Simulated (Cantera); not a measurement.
A freely propagating, adiabatic, planar premixed flame of C2H6 : O2 : N2 = 1 : 2.92 : 11 (molar parts), equivalence ratio 1.2, unburnt at 625 K and 173 Torr; mixture-averaged transport, grid criteria slope 0.08 and curve 0.16, no radiation.

Model: GRI-Mech 3.0 (53 species, 325 reactions), integrated in Cantera. Burning velocities carry a grid error of a few per cent, more on coarse grids.

Problem. How do the results move with these cheaper or finer settings: unity-Lewis-number transport; multicomponent transport; multicomponent+Soret transport; grid criteria slope 0.5, curve 1; grid criteria slope 0.25, curve 0.5; grid criteria slope 0.03, curve 0.06?

Solution. 
```json
[
 {"setting": "as above", "laminar burning velocity": "175 cm/s", "thermal thickness": "1.08 mm", "peak x(OH)": "0.0101", "peak x(H2O2)": "2.26e-5", "grid points": "160"},
 {"setting": "unity-Lewis-number transport", "laminar burning velocity": "113 cm/s", "thermal thickness": "1.38 mm", "peak x(OH)": "0.0103", "peak x(H2O2)": "5.61e-5", "grid points": "148"},
 {"setting": "multicomponent transport", "laminar burning velocity": "174 cm/s", "thermal thickness": "1.09 mm", "peak x(OH)": "0.0101", "peak x(H2O2)": "2.33e-5", "grid points": "162"},
 {"setting": "multicomponent+Soret transport", "laminar burning velocity": "173 cm/s", "thermal thickness": "1.09 mm", "peak x(OH)": "0.0101", "peak x(H2O2)": "2.65e-5", "grid points": "162"},
 {"setting": "grid criteria slope 0.5, curve 1", "laminar burning velocity": "190 cm/s", "thermal thickness": "1.19 mm", "peak x(OH)": "0.0104", "peak x(H2O2)": "2.89e-5", "grid points": "51"},
 {"setting": "grid criteria slope 0.25, curve 0.5", "laminar burning velocity": "182 cm/s", "thermal thickness": "1.12 mm", "peak x(OH)": "0.0102", "peak x(H2O2)": "2.59e-5", "grid points": "75"},
 {"setting": "grid criteria slope 0.03, curve 0.06", "laminar burning velocity": "173 cm/s", "thermal thickness": "1.07 mm", "peak x(OH)": "0.0100", "peak x(H2O2)": "2.19e-5", "grid points": "367"}
]
```
The base run took around 50 core-seconds (rough).
Unity Lewis numbers drop preferential diffusion, which matters most where H2 and H carry the flame; Soret adds thermal diffusion.
